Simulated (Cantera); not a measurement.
Cantera with NASA thermochemical tables; ideal gases at 1 bar, condensed phases pure. Values are per mole of reaction as written; species without (g) are pure solids or liquids, kept so even where they would boil at 1 bar.

5 H2O2(g) + 8 SrO + 2 NH3(g) = 2 NO(g) + 8 Sr(OH)2

| T (K) | ΔH° (kJ) | ΔS° (J/K) | ΔG° (kJ) | log10 K |
|---|---|---|---|---|
| 1600 | -1459.7 | -140.1 | -1235.6 | 40.34 |
| 1700 | ___ | ___ | ___ | ___ |
| 1800 | -1389.6 | -98.8 | -1211.8 | 35.17 |
| 1900 | -1356.4 | -80.8 | -1202.8 | 33.07 |
| 2000 | ___ | ___ | ___ | ___ |
| 2100 | ___ | ___ | ___ | ___ |
| 2200 | -1263.2 | -35.2 | -1185.7 | 28.15 |
| 2300 | -1234.2 | -22.3 | -1182.9 | 26.86 |

Task: Some entries are withheld; supply them.

Result: 
- 1700, ΔH° (kJ): -1424.0
- 1700, ΔS° (J/K): -118.4
- 1700, ΔG° (kJ): -1222.7
- 1700, log10 K: 37.57
- 2000, ΔH° (kJ): -1324.3
- 2000, ΔS° (J/K): -64.3
- 2000, ΔG° (kJ): -1195.6
- 2000, log10 K: 31.23
- 2100, ΔH° (kJ): -1293.2
- 2100, ΔS° (J/K): -49.2
- 2100, ΔG° (kJ): -1189.9
- 2100, log10 K: 29.60
